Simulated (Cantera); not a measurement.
Cantera run, input and output.

```python
import numpy as np
import cantera as ct

gas = ct.Solution("gri30.yaml")
gas.TPX = 350, 500000, {'C2H4': 1, 'O2': 2.5, 'N2': 9.4}
flame = ct.FreeFlame(gas, width=0.013)
flame.set_refine_criteria(ratio=3, slope=0.08, curve=0.16)
flame.transport_model = "mixture-averaged"
flame.solve(loglevel=0, auto=True)
flame.transport_model = "multicomponent"
flame.soret_enabled = True
flame.solve(loglevel=0, refine_grid=True)
z, T = flame.grid, flame.T
thick = (T[-1] - T[0]) / np.gradient(T, z).max()
show = ['C2H4', 'O2', 'NO', 'OH', 'C2H', 'H2O']
print(f"laminar burning velocity  {flame.velocity[0] * 100:.3f} cm/s")
print(f"burnt temperature         {T[-1]:.1f} K")
print(f"thermal thickness         {thick * 1e3:.4f} mm")
print(f"grid points               {len(z)}")
z0 = z[flame.heat_release_rate.argmax()]
print(f"{'z/mm':>9s}{'T/K':>9s}{'u/(m/s)':>9s}" + "".join(f"{s:>11s}" for s in show))
rows = []
for k in (-3, -2, -1.5, -1, -0.5, -0.25, 0, 0.25, 0.5, 1, 2, 4, 8):
    zz = z0 + k * thick
    rows.append([k * thick, np.interp(zz, z, T), np.interp(zz, z, flame.velocity),
                 *(np.interp(zz, z, flame.X[gas.species_index(s)]) for s in show)])
    print(f"{rows[-1][0] * 1e3:9.3f}{rows[-1][1]:9.1f}{rows[-1][2]:9.3f}" + "".join(f"{x:11.3e}" for x in rows[-1][3:]))
```

Output:

```
laminar burning velocity  85.254 cm/s
burnt temperature         2421.5 K
thermal thickness         0.0555 mm
grid points               152
     z/mm      T/K  u/(m/s)       C2H4         O2         NO         OH        C2H        H2O
   -0.167    350.1    0.853  7.750e-02  1.937e-01  2.775e-11  4.596e-12  1.136e-19  5.896e-06
   -0.111    350.6    0.855  7.745e-02  1.936e-01  3.114e-10  1.679e-10  4.777e-19  5.826e-05
   -0.083    352.5    0.860  7.738e-02  1.933e-01  1.389e-09  1.818e-09 -4.268e-18  2.316e-04
   -0.056    375.9    0.920  7.698e-02  1.916e-01  1.883e-08  8.115e-08 -9.400e-18  2.130e-03
   -0.028    715.6    1.781  6.600e-02  1.650e-01  9.937e-07  3.269e-05  4.503e-12  2.506e-02
   -0.014   1192.2    3.024  4.192e-02  1.215e-01  4.806e-06  3.956e-04  3.419e-08  5.641e-02
    0.000   1651.9    4.273  1.452e-02  7.352e-02  1.184e-05  1.412e-03  2.328e-06  8.878e-02
    0.014   1934.5    5.050  2.157e-03  4.037e-02  2.376e-05  3.387e-03  8.750e-06  1.090e-01
    0.028   2061.8    5.380  1.421e-04  2.283e-02  3.837e-05  5.637e-03  4.201e-06  1.177e-01
    0.056   2148.3    5.565  1.963e-07  1.085e-02  5.754e-05  7.451e-03  6.306e-08  1.206e-01
    0.111   2227.5    5.728  2.990e-12  6.110e-03  7.181e-05  7.122e-03  1.875e-11  1.213e-01
    0.222   2302.0    5.891 -2.360e-15  3.651e-03  8.565e-05  5.852e-03  1.049e-16  1.251e-01
    0.444   2360.5    6.019  1.067e-16  1.881e-03  1.010e-04  4.276e-03  9.681e-18  1.290e-01
```

Model: GRI-Mech 3.0 (53 species, 325 reactions), integrated in Cantera. GRI-Mech 3.0 was tuned for natural gas; its chemistry of ethylene as a main component is partial and can be far from experiment. Burning velocities carry a grid error of a few per cent, more on coarse grids.
